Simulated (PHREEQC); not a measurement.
Consider water at 20 °C with 2.8 mol K2CO3 and 0.00014 mol H4SiO4 per kg of water. Closed to the air; pH follows from the charge balance.

Equilibrium calculation in PHREEQC: Pitzer model, pitzer.dat.

Question: Give the saturation index SI = log(IAP/K) of Kalicinite (KHCO3), SiO2(a) (SiO2), before anything precipitates. Which could form?

Answer: Kalicinite -2.55; SiO2(a) -4.88. All of them are undersaturated. (pH 12.60.)

In brines, pH and single-ion activities rest on the MacInnes convention.

A positive SI says that a solid can form, not how fast.
